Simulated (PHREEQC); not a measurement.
PHREEQC input (ion-association model, wateq4f.dat):

```
SOLUTION_MASTER_SPECIES
  Tma  Tma+  0  Tma  74.145  # tetramethylammonium, taken as a free cation
SOLUTION_SPECIES
  Tma+ = Tma+
    -log_k 0
    -gamma 4.0 0
  PO4-3 + 3H+ = H3PO4  # constants of phreeqc.dat
    -log_k 21.721
    -delta_h -10.1 kJ
SOLUTION 1
  temp 30
  units mol/kgw
  pH 7 charge
  F 0.041
  Tma 0.039
  Si 7.7e-06
  P 0.001445
  N(-3) 0.0028
END
```

Output (species under 1e-12 mol/kgw left out):

```
Initial solution 1.

-----------------------------Solution composition------------------------------

	Elements           Molality       Moles

	F                 4.100e-02   4.100e-02
	N(-3)             2.800e-03   2.800e-03
	P                 1.445e-03   1.445e-03
	Si                7.700e-06   7.700e-06
	Tma               3.900e-02   3.900e-02

----------------------------Description of solution----------------------------

                                       pH  =   5.006      Charge balance
                                       pe  =   4.000
                        Activity of water  =   0.999
                 Ionic strength (mol/kgw)  =   4.183e-02
                       Mass of water (kg)  =   1.000e+00
                 Total alkalinity (eq/kg)  =  -6.450e-04
                       Temperature (°C)  =  30.00
                  Electrical balance (eq)  =  -1.388e-17
 Percent error, 100*(Cat-|An|)/(Cat+|An|)  =  -0.00
                               Iterations  =   8
                                  Total H  = 1.110271e+02
                                  Total O  = 5.551200e+01

----------------------------Distribution of species----------------------------

                                               Log       Log       Log    mole V
   Species          Molality    Activity  Molality  Activity     Gamma  cm³/mol

   H+              1.148e-05   9.869e-06    -4.940    -5.006    -0.066      0.00
   OH-             1.781e-09   1.464e-09    -8.749    -8.834    -0.085     (0)
   H2O             5.551e+01   9.986e-01     1.744    -0.001     0.000     18.09
F             4.100e-02
   F-              4.025e-02   3.308e-02    -1.395    -1.480    -0.085     (0)
   HF              5.312e-04   5.363e-04    -3.275    -3.271     0.004     (0)
   HF2-            8.584e-05   7.055e-05    -4.066    -4.151    -0.085     (0)
   SiF6-2          7.405e-06   3.586e-06    -5.130    -5.445    -0.315     (0)
   H2F2            6.189e-07   6.249e-07    -6.208    -6.204     0.004     (0)
N(-3)         2.800e-03
   NH4+            2.800e-03   2.324e-03    -2.553    -2.634    -0.081     (0)
   NH3             1.899e-07   1.899e-07    -6.722    -6.722     0.000     (0)
P             1.445e-03
   H2PO4-          1.427e-03   1.195e-03    -2.846    -2.923    -0.077     (0)
   HPO4-2          1.596e-05   7.727e-06    -4.797    -5.112    -0.315     (0)
   H3PO4           1.823e-06   1.841e-06    -5.739    -5.735     0.004     (0)
   PO4-3           1.990e-12   3.894e-13   -11.701   -12.410    -0.709     (0)
Si            7.700e-06
   SiF6-2          7.405e-06   3.586e-06    -5.130    -5.445    -0.315     (0)
   H4SiO4          2.949e-07   2.978e-07    -6.530    -6.526     0.004     (0)
   H3SiO4-         6.372e-12   5.265e-12   -11.196   -11.279    -0.083     (0)
Tma           3.900e-02
   Tma+            3.900e-02   3.222e-02    -1.409    -1.492    -0.083     (0)

------------------------------Saturation indices-------------------------------

  Phase               SI** log IAP   log K(303 K,   1 atm)

  Chalcedony       -3.03     -6.52   -3.49  SiO2
  Cristobalite     -3.00     -6.52   -3.52  SiO2
  H2(g)           -18.01    -21.18   -3.17  H2
  H2O(g)           -1.38     -0.00    1.38  H2O
  NH3(g)           -8.39     -6.72    1.67  NH3
  O2(g)           -45.50    -48.43   -2.93  O2
  Quartz           -2.62     -6.52   -3.91  SiO2
  Silicagel        -3.56     -6.52   -2.96  SiO2
  SiO2(a)          -3.85     -6.52   -2.67  SiO2

**For a gas, SI = log10(fugacity). Fugacity = pressure * phi / 1 atm.
  For ideal gases, phi = 1.
```

This is a speciation only: nothing precipitates in the calculation. Species that the database lacks are ignored. (CH3)4N+ isn't in the database: it is added as a free cation with an ion size of 4 Å. H3PO4, which wateq4f.dat lacks, is added to it with the constant of phreeqc.dat. SiF6-2 is the database's only silicon fluoride. Rows of some solids may be left out of the saturation table. The pe isn't typed and stays at its default of 4, so the indices of metals, sulfur and redox gases mean little.
